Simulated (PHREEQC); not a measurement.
**Nickel, zinc or cadmium bath (model solution)**

Make-up at 25 °C: 0.36 mmol/kgw CdCl2 and 22 mmol/kgw MnSO4. Closed to the air; pH follows from the charge balance.

Model: ion-association model, phreeqc.dat, run in PHREEQC.

Give the saturation index SI = log(IAP/K) of Cd(OH)2 (Cd(OH)2), Pyrochroite (Mn(OH)2), before anything precipitates. Which could form?

Cd(OH)2 -4.83; Pyrochroite -4.46. All of them are undersaturated. (pH 6.46.)

A positive SI says that a solid can form, not how fast.
